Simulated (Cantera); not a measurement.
A perfectly stirred reactor is fed with C₂H₆ : O₂ : N₂ = 1 : 8.33 : 31.3 (molar parts), at 0.316 atm; it is adiabatic with a 475 K inlet, and is followed from long to short residence time, starting on the burning branch (τ in s: 0.066, 0.027, 0.011, 0.0044, 0.0018, 0.00072, 0.00029, 0.00012, 4.7e-05, 1.9e-05).

Model: GRI-Mech 3.0 (53 species, 325 reactions), integrated in Cantera.

What does this change do: N2 31.3 to 25 parts?


```json
[
 {"quantity": "blow-out, bracketed by the residence times tried", "before": "burning at 1.80 ms, out at 0.720 ms", "after": "burning at 0.720 ms, out at 0.290 ms"},
 {"quantity": "x(C₂H₆) at τ = 66.0 ms", "before": "6.18e-6", "after": "3.55e-6"},
 {"quantity": "x(O₂) at τ = 66.0 ms", "before": "0.117", "after": "0.138"},
 {"quantity": "x(H) at τ = 66.0 ms", "before": "8.80e-5", "after": "0.000117"},
 {"quantity": "x(CH₂) at τ = 66.0 ms", "before": "2.87e-8", "after": "2.89e-8"},
 {"quantity": "x(HCN) at τ = 66.0 ms", "before": "4.67e-10", "after": "7.11e-10"},
 {"quantity": "x(C₂H₆) at τ = 0.720 ms", "before": "0.0246", "after": "0.000194"},
 {"quantity": "x(O₂) at τ = 0.720 ms", "before": "0.205", "after": "0.148"},
 {"quantity": "x(H) at τ = 0.720 ms", "before": "<1e-12", "after": "0.00140"},
 {"quantity": "x(CH₂) at τ = 0.720 ms", "before": "<1e-12", "after": "1.86e-6"},
 {"quantity": "x(HCN) at τ = 0.720 ms", "before": "<1e-12", "after": "1.78e-8"}
]
```

What does this change do: pressure from 0.316 atm to 6.81 atm?


```
quantity                                                                       before                               after
------------------------------------------------  -----------------------------------  ----------------------------------
blow-out, bracketed by the residence times tried  burning at 1.80 ms, out at 0.720 ms  burning at 4.40 ms, out at 1.80 ms
x(C₂H₆) at τ = 66.0 ms                                                        6.18e-6                             4.02e-6
x(O₂) at τ = 66.0 ms                                                            0.117                               0.118
x(H) at τ = 66.0 ms                                                           8.80e-5                             3.06e-7
x(CH₂) at τ = 66.0 ms                                                         2.87e-8                            6.43e-10
x(HCN) at τ = 66.0 ms                                                        4.67e-10                            5.70e-10
x(C₂H₆) at τ = 0.720 ms                                                        0.0246                              0.0246
x(O₂) at τ = 0.720 ms                                                           0.205                               0.205
x(H) at τ = 0.720 ms                                                           <1e-12                              <1e-12
x(CH₂) at τ = 0.720 ms                                                         <1e-12                              <1e-12
x(HCN) at τ = 0.720 ms                                                         <1e-12                              <1e-12
```
